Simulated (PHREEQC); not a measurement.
0.01 mol of Celestite (SrSO4) is brought to equilibrium with 1 kg of water holding 0.001 mol NaCl, at 25 °C, the pH being set by adding NaOH or HCl. Oxygen alone is held at its pressure in air (log pO2 = -0.68). No CO2 enters from the air. Solids allowed: Celestite. Others were left out.

Equilibrium calculation in PHREEQC: ion-association model, phreeqc.dat.

```
pH     dissolved Sr (mol/kgw)  dissolved S (mol/kgw)  HSO4- (mol/kgw)  SrOH+ (mol/kgw)
-----  ----------------------  ---------------------  ---------------  ---------------
2                     0.00103                0.00103         0.000397                0
2.69                 0.000737               0.000737          9.36e-5         1.38e-14
3.38                 0.000665               0.000665          1.99e-5         6.29e-14
4.75                 0.000646               0.000646              ___         1.45e-12
5.44                 0.000646               0.000646          1.76e-7         7.07e-12
6.12                 0.000646               0.000646          3.67e-8              ___
6.81                 0.000646               0.000646          7.50e-9         1.66e-10
8.19                 0.000646               0.000646         3.13e-10          3.98e-9
8.88                 0.000646               0.000646         6.38e-11          1.95e-8
9.56                 0.000647               0.000647         1.33e-11          9.33e-8
10.25                0.000650               0.000650              ___              ___
11.62                0.000735               0.000735         1.20e-13          1.11e-5
12.31                0.000971               0.000971         2.60e-14          5.79e-5
13                    0.00173                0.00173                0         0.000326
```

Task: Complete the blanks.

Result: 
- 4.75, HSO4- (mol/kgw): 8.61e-7
- 6.12, SrOH+ (mol/kgw): 3.38e-11
- 10.25, HSO4- (mol/kgw): 2.73e-12
- 10.25, SrOH+ (mol/kgw): 4.57e-7
